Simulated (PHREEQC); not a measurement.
Predominance of As at 10 °C: total As 2e-06 mol/kgw, F 0.015, in an inert sodium salt; pH is set by adding NaOH or an inert acid, and the ionic strength runs from 0.055 to 0.18 mol/kgw over the map. No CO2 enters from the air. The second axis is pe, inside the stability field of water, with full redox equilibrium. The run lets Arsenolite, As_native precipitate or redissolve, and no other solid.  Each point names the form that holds most of the As.

All values are PHREEQC results (ion-association model, wateq4f.dat), not measurements.

Q: At pe = 15, how does the predominant form change with pH (grid from 1 to 6, step 1)?

A: H3AsO4 (aq) at pH 1 to 2; H2AsO4- at pH 3 to 6.

Q: At pe = 9, how does the predominant form change with pH (grid from 1 to 12, step 1)?

A: H3AsO3 (aq) at pH 1; H3AsO4 (aq) at pH 2; H2AsO4- at pH 3 to 6; HAsO4-2 at pH 7 to 11; AsO4-3 at pH 12.

Phases and species missing from the database can't appear, and slow reactions may keep a real system off this map. At this temperature some constants are extrapolated from 25 °C, and those without enthalpy data are left unchanged.
